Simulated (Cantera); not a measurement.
**Ignition delay**

Mixture: C2H4 : O2 : N2 = 1 : 6.98 : 26.2 (molar parts), at 10.0 bar, adiabatic and at constant volume. Ignition delay is the time to a rise of 400 K.

Model: GRI-Mech 3.0 (53 species, 325 reactions), integrated in Cantera. GRI-Mech 3.0 was tuned for natural gas; its chemistry of ethylene as a main component is partial and can be far from experiment.

```json
[
 {"T0 (K)": "1200", "delay (ms)": "0.967"},
 {"T0 (K)": "1300", "delay (ms)": "0.105"},
 {"T0 (K)": "1400", "delay (ms)": "0.0182"},
 {"T0 (K)": "1500", "delay (ms)": "0.00721"},
 {"T0 (K)": "1600", "delay (ms)": "0.00406"},
 {"T0 (K)": "1700", "delay (ms)": "0.00265"},
 {"T0 (K)": "1800", "delay (ms)": "0.00188"}
]
```

- apparent activation energy between 1600 and 1800 K = 92 kJ/mol
